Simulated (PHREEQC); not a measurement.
A solution holds 0.00089 mol/kgw HF, 0.0021 mol/kgw (NH4)2SiF6 and 8e-06 mol/kgw HCl, at 20 °C. Closed to the air; pH follows from the charge balance.

Equilibrium calculation in PHREEQC: ion-association model, phreeqc.dat.

Question: Give the saturation index SI = log(IAP/K) of SiO2(a) (SiO2), Chalcedony (SiO2), Quartz (SiO2), before anything precipitates. Which could form?

Answer: SiO2(a) -0.74; Chalcedony +0.11; Quartz +0.56. Supersaturated: Chalcedony, Quartz. (pH 3.12.)

SiF6-2 is the database's only silicon fluoride.
